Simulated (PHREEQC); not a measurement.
Part of a PHREEQC output (ion-association model, phreeqc.dat) (species under 1e-09 mol/kgw left out):

```
Initial solution 1.

-----------------------------Solution composition------------------------------

	Elements           Molality       Moles

	F                 1.792e-03   1.792e-03
	N(-3)             6.400e-05   6.400e-05
	Si                3.200e-05   3.200e-05

----------------------------Description of solution----------------------------

                                       pH  =   3.072      Charge balance
                                       pe  =   4.000
    Specific Conductance (µS/cm,   4°C)  = 196
                        Density (g/cm³)  =   1.00000
                               Volume (L)  =   1.00004
                        Activity of water  =   1.000
                 Ionic strength (mol/kgw)  =   9.625e-04
                       Mass of water (kg)  =   1.000e+00
                 Total alkalinity (eq/kg)  =  -1.728e-03
                       Temperature (°C)  =   3.60
                  Electrical balance (eq)  =  -2.606e-15
 Percent error, 100*(Cat-|An|)/(Cat+|An|)  =  -0.00
                               Iterations  =  12
                                  Total H  = 1.110144e+02
                                  Total O  = 5.550625e+01

----------------------------Distribution of species----------------------------

                                               Log       Log       Log    mole V
   Species          Molality    Activity  Molality  Activity     Gamma  cm³/mol

   H+              8.746e-04   8.468e-04    -3.058    -3.072    -0.014      0.00
   H2O             5.551e+01   1.000e+00     1.744    -0.000     0.000     18.02
F             1.792e-03
   F-              8.886e-04   8.588e-04    -3.051    -3.066    -0.015     -2.02
   HF              7.555e-04   7.557e-04    -3.122    -3.122     0.000     11.11
   SiF6-2          2.396e-05   2.096e-05    -4.620    -4.679    -0.058     40.16
   HF2-            2.053e-06   1.985e-06    -5.688    -5.702    -0.015     20.41
N(-3)         6.400e-05
   NH4+            6.400e-05   6.184e-05    -4.194    -4.209    -0.015     16.82
Si            3.200e-05
   SiF6-2          2.396e-05   2.096e-05    -4.620    -4.679    -0.058     40.16
   H4SiO4          8.035e-06   8.037e-06    -5.095    -5.095     0.000     54.63

------------------------------Saturation indices-------------------------------

  Phase               SI** log IAP   log K(276 K,   1 atm)

  Chalcedony       -1.28     -5.09   -3.82  SiO2
  H2(g)           -14.17    -17.19   -3.03  H2
  H2O(g)           -2.10     -0.00    2.10  H2O
  NH3(g)          -13.37    -11.09    2.28  NH3
  O2(g)           -62.73    -65.43   -2.70  O2
  Quartz           -0.77     -5.09   -4.32  SiO2
  SiO2(a)          -2.19     -5.09   -2.90  SiO2

**For a gas, SI = log10(fugacity). Fugacity = pressure * phi / 1 atm.
  For ideal gases, phi = 1.
```

**Question.** What share of the F does its main species hold, and what mean charge does dissolved F carry?

**Answer.** F- holds 50 % of the F; over all its species the charge per F is -0.52.

Precipitation was switched off in this run. At this temperature some constants are extrapolated from 25 °C, and those without enthalpy data are left unchanged. SiF6-2 is the database's only silicon fluoride. Rows of some solids may be left out of the saturation table. The pe isn't typed and stays at its default of 4, so the indices of metals, sulfur and redox gases mean little. The printed conductance leaves out ions that have no diffusion coefficient in the database. Solids whose constants lack an enthalpy keep their 25 °C log K in the table.
